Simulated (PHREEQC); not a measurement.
PHREEQC input (ion-association model, wateq4f.dat):

```
SOLUTION 1
  temp 25
  units mol/kgw
  pH 7 charge
  N(5) 0.28
  Pb 0.14
  Cl 0.42027
  Zn 0.15
  Na 0.00027
END
```

Output:

```
Initial solution 1.

-----------------------------Solution composition------------------------------

	Elements           Molality       Moles

	Cl                4.203e-01   4.203e-01
	N(5)              2.800e-01   2.800e-01
	Na                2.700e-04   2.700e-04
	Pb                1.400e-01   1.400e-01
	Zn                1.500e-01   1.500e-01

----------------------------Description of solution----------------------------

                                       pH  =   1.044      Charge balance
                                       pe  =   4.000
                        Activity of water  =   0.984
                 Ionic strength (mol/kgw)  =   6.937e-01
                       Mass of water (kg)  =   1.000e+00
                 Total alkalinity (eq/kg)  =  -1.200e-01
                       Temperature (°C)  =  25.00
                  Electrical balance (eq)  =  -8.267e-14
 Percent error, 100*(Cat-|An|)/(Cat+|An|)  =  -0.00
                               Iterations  =  20
                                  Total H  = 1.111324e+02
                                  Total O  = 5.634622e+01

----------------------------Distribution of species----------------------------

                                               Log       Log       Log    mole V
   Species          Molality    Activity  Molality  Activity     Gamma  cm³/mol

   H+              1.200e-01   9.047e-02    -0.921    -1.044    -0.123      0.00
   OH-             1.794e-13   1.089e-13   -12.746   -12.963    -0.217     (0)
   H2O             5.551e+01   9.839e-01     1.744    -0.007     0.000     18.07
Cl            4.203e-01
   Cl-             2.804e-01   1.742e-01    -0.552    -0.759    -0.207     (0)
   PbCl+           7.428e-02   5.562e-02    -1.129    -1.255    -0.126     (0)
   ZnCl+           2.136e-02   1.339e-02    -1.670    -1.873    -0.203     (0)
   PbCl2           1.309e-02   1.536e-02    -1.883    -1.814     0.069     (0)
   PbCl3-          2.839e-03   2.126e-03    -2.547    -2.673    -0.126     (0)
   ZnCl2           2.082e-03   2.443e-03    -2.681    -2.612     0.069     (0)
   ZnCl3-          7.618e-04   4.776e-04    -3.118    -3.321    -0.203     (0)
   PbCl4-2         5.638e-04   1.773e-04    -3.249    -3.751    -0.502     (0)
   ZnCl4-2         2.176e-04   4.170e-05    -3.662    -4.380    -0.718     (0)
   ZnOHCl          1.527e-09   1.792e-09    -8.816    -8.747     0.069     (0)
H(0)          9.878e-14
   H2              4.939e-14   5.794e-14   -13.306   -13.237     0.069     (0)
N(5)          2.800e-01
   NO3-            2.563e-01   1.498e-01    -0.591    -0.825    -0.233     (0)
   PbNO3+          2.372e-02   1.776e-02    -1.625    -1.750    -0.126     (0)
Na            2.700e-04
   Na+             2.700e-04   1.908e-04    -3.569    -3.719    -0.151     (0)
O(0)          0.000e+00
   O2              0.000e+00   0.000e+00   -65.989   -65.920     0.069     (0)
Pb            1.400e-01
   PbCl+           7.428e-02   5.562e-02    -1.129    -1.255    -0.126     (0)
   Pb+2            2.550e-02   8.019e-03    -1.593    -2.096    -0.502     (0)
   PbNO3+          2.372e-02   1.776e-02    -1.625    -1.750    -0.126     (0)
   PbCl2           1.309e-02   1.536e-02    -1.883    -1.814     0.069     (0)
   PbCl3-          2.839e-03   2.126e-03    -2.547    -2.673    -0.126     (0)
   PbCl4-2         5.638e-04   1.773e-04    -3.249    -3.751    -0.502     (0)
   Pb2OH+3         4.124e-09   3.053e-10    -8.385    -9.515    -1.131     (0)
   PbOH+           2.271e-09   1.701e-09    -8.644    -8.769    -0.126     (0)
   Pb(OH)2         6.133e-18   7.195e-18   -17.212   -17.143     0.069     (0)
   Pb3(OH)4+2      3.025e-26   9.511e-27   -25.519   -26.022    -0.502     (0)
   Pb(OH)3-        1.200e-27   8.985e-28   -26.921   -27.046    -0.126     (0)
   Pb(OH)4-2       7.120e-38   2.239e-38   -37.148   -37.650    -0.502     (0)
Zn            1.500e-01
   Zn+2            1.256e-01   2.855e-02    -0.901    -1.544    -0.643     (0)
   ZnCl+           2.136e-02   1.339e-02    -1.670    -1.873    -0.203     (0)
   ZnCl2           2.082e-03   2.443e-03    -2.681    -2.612     0.069     (0)
   ZnCl3-          7.618e-04   4.776e-04    -3.118    -3.321    -0.203     (0)
   ZnCl4-2         2.176e-04   4.170e-05    -3.662    -4.380    -0.718     (0)
   ZnOHCl          1.527e-09   1.792e-09    -8.816    -8.747     0.069     (0)
   ZnOH+           4.547e-10   3.405e-10    -9.342    -9.468    -0.126     (0)
   Zn(OH)2         3.624e-17   4.252e-17   -16.441   -16.371     0.069     (0)
   Zn(OH)3-        1.953e-27   1.462e-27   -26.709   -26.835    -0.126     (0)
   Zn(OH)4-2       8.017e-39   2.521e-39   -38.096   -38.598    -0.502     (0)

------------------------------Saturation indices-------------------------------

  Phase               SI** log IAP   log K(298 K,   1 atm)

  Cotunnite         1.16     -3.61   -4.77  PbCl2
  H2(g)           -10.09    -13.24   -3.15  H2
  H2O(g)           -1.52     -0.01    1.51  H2O
  Halite           -6.06     -4.48    1.58  NaCl
  Litharge        -12.74     -0.02   12.72  PbO
  Massicot        -12.93     -0.02   12.91  PbO
  Minium          -63.66     10.03   73.69  Pb3O4
  O2(g)           -63.03    -65.92   -2.89  O2
  Pb(OH)2          -8.17     -0.02    8.15  Pb(OH)2
  Pb2O(OH)2       -26.24     -0.04   26.20  PbO:Pb(OH)2
  Pb2O3           -50.99     10.05   61.04  Pb2O3
  PbMetal         -14.37    -10.10    4.27  Pb
  PbO:0.3H2O      -13.00     -0.02   12.98  PbO:0.33H2O
  Plattnerite     -39.24     10.06   49.30  PbO2
  Zincite(c)      -10.60      0.54   11.14  ZnO
  Zn(NO3)2:6H2O    -6.68     -3.24    3.44  Zn(NO3)2:6H2O
  Zn(OH)2-a       -11.92      0.53   12.45  Zn(OH)2
  Zn(OH)2-b       -11.22      0.53   11.75  Zn(OH)2
  Zn(OH)2-c       -11.67      0.53   12.20  Zn(OH)2
  Zn(OH)2-e       -10.97      0.53   11.50  Zn(OH)2
  Zn(OH)2-g       -11.18      0.53   11.71  Zn(OH)2
  Zn2(OH)3Cl      -15.94     -0.74   15.20  Zn2(OH)3Cl
  Zn5(OH)8Cl2     -39.45     -0.95   38.50  Zn5(OH)8Cl2
  ZnCl2           -10.09     -3.06    7.03  ZnCl2
  ZnMetal         -35.30     -9.54   25.76  Zn
  ZnO(a)          -10.77      0.54   11.31  ZnO

**For a gas, SI = log10(fugacity). Fugacity = pressure * phi / 1 atm.
  For ideal gases, phi = 1.
```

No solid was allowed to form. Examples of supersaturated solids here: Cotunnite. Others may be too. Complexes and solids missing from the database can't appear. Rows of some solids may be left out of the saturation table. The pe isn't typed and stays at its default of 4, so the indices of metals, sulfur and redox gases mean little.
